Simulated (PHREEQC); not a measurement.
PHREEQC input (ion-association model, wateq4f.dat):

```
SOLUTION 1
  temp 20
  units mmol/kgw
  pH 7 charge
  Cl 88.2
  Li 3.2
  Sr 2.5
  Mg 40
END
```

Output (species under 1e-12 mol/kgw left out):

```
Initial solution 1.

-----------------------------Solution composition------------------------------

	Elements           Molality       Moles

	Cl                8.820e-02   8.820e-02
	Li                3.200e-03   3.200e-03
	Mg                4.000e-02   4.000e-02
	Sr                2.500e-03   2.500e-03

----------------------------Description of solution----------------------------

                                       pH  =   6.679      Charge balance
                                       pe  =   4.000
                        Activity of water  =   0.998
                 Ionic strength (mol/kgw)  =   1.307e-01
                       Mass of water (kg)  =   1.000e+00
                 Total alkalinity (eq/kg)  =   5.029e-18
                       Temperature (°C)  =  20.00
                  Electrical balance (eq)  =  -2.456e-14
 Percent error, 100*(Cat-|An|)/(Cat+|An|)  =  -0.00
                               Iterations  =   4
                                  Total H  = 1.110124e+02
                                  Total O  = 5.550622e+01

----------------------------Distribution of species----------------------------

                                               Log       Log       Log    mole V
   Species          Molality    Activity  Molality  Activity     Gamma  cm³/mol

   H+              2.565e-07   2.092e-07    -6.591    -6.679    -0.088      0.00
   OH-             4.360e-08   3.237e-08    -7.361    -7.490    -0.129     (0)
   H2O             5.551e+01   9.977e-01     1.744    -0.001     0.000     18.05
Cl            8.820e-02
   Cl-             8.820e-02   6.579e-02    -1.055    -1.182    -0.127     (0)
Li            3.200e-03
   Li+             3.200e-03   2.502e-03    -2.495    -2.602    -0.107     (0)
Mg            4.000e-02
   Mg+2            4.000e-02   1.532e-02    -1.398    -1.815    -0.417     (0)
   MgOH+           2.126e-07   1.676e-07    -6.672    -6.776    -0.103     (0)
Sr            2.500e-03
   Sr+2            2.500e-03   9.187e-04    -2.602    -3.037    -0.435     (0)
   SrOH+           2.927e-10   2.247e-10    -9.534    -9.648    -0.115     (0)

------------------------------Saturation indices-------------------------------

  Phase               SI** log IAP   log K(293 K,   1 atm)

  Brucite          -5.64     11.54   17.18  Mg(OH)2
  H2(g)           -21.36    -24.49   -3.13  H2
  H2O(g)           -1.64     -0.00    1.64  H2O
  O2(g)           -42.20    -45.05   -2.85  O2

**For a gas, SI = log10(fugacity). Fugacity = pressure * phi / 1 atm.
  For ideal gases, phi = 1.
```

Precipitation was switched off in this run. Species that the database lacks are ignored. Rows of some solids may be left out of the saturation table. The pe isn't typed and stays at its default of 4, so the indices of metals, sulfur and redox gases mean little.
